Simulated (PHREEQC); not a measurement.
# Reverse-osmosis reject (model solution)

A made-up water analysis in mg/kgw, 25 °C, pH 7.83:

| constituent | mg/kgw |
|---|---|
| Na | 2040 |
| K | 35 |
| Ca | 116 |
| Mg | 122 |
| Cl | 3450 |
| S(6) as SO4 | 578 |
| Alkalinity as HCO3 | 0.0779 |
| Sr | 1.38 |

Valence states are taken as typed.

All values are PHREEQC results (Pitzer model, pitzer.dat), not measurements.

Each row changes one thing in this solution. No solid was allowed to form.

| case | MgOH+ (mol/kgw) | HCO3- (mol/kgw) | CO2 (mol/kgw) | HSO4- (mol/kgw) | CO3-2 (mol/kgw) | MgCO3 (mol/kgw) | SI of Gypsum (CaSO4:2H2O) | SI of Celestite (SrSO4) |
|---|---|---|---|---|---|---|---|---|
| as made | 2.07e-7 | 1.48e-7 | 3.99e-9 | 2.96e-9 | 1.35e-9 | 5.71e-10 | -1.22 | -1.42 |
| pH from 7.83 to 6.83 at the same alkalinity | 2.07e-8 | 1.37e-6 | (withheld) | 2.96e-8 | 1.25e-9 | 5.30e-10 | -1.22 | -1.42 |
| Alkalinity from 0.0779 to 0.156 mg/kgw | 2.07e-7 | 1.40e-6 | (withheld) | 2.96e-9 | 1.27e-8 | 5.38e-9 | -1.22 | -1.42 |

Task: What belongs in the gaps?

Result: 
- pH from 7.83 to 6.83 at the same alkalinity, CO2 (mol/kgw): 3.70e-7
- Alkalinity from 0.0779 to 0.156 mg/kgw, CO2 (mol/kgw): 3.76e-8
